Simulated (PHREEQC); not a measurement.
A made-up water analysis in mmol/kgw, 25 °C, pH 7.81, pe 11.1:

```tsv
constituent	mmol/kgw
Na	101
K	7.41
Ca	7.67
Mg	20
Cl	144
S(6)	2.72
Alkalinity (meq/kgw)	3.46
Cu(2)	1.11
Cd	0.117
Li	0.222
O(0) (counted as O atoms)	0.52
```

Valence states are taken as typed.

All values are PHREEQC results (ion-association model, wateq4f.dat), not measurements.

Problem. Give the saturation index SI = log(IAP/K) of Brochantite (Cu4(OH)6SO4), CdOHCl (CdOHCl), before anything precipitates. Which could form?

Solution. Brochantite +8.15; CdOHCl -1.96. Supersaturated: Brochantite. (pH 7.81.)

The database's constant for dissolved Cu(OH)2 is higher than later reviews accept.
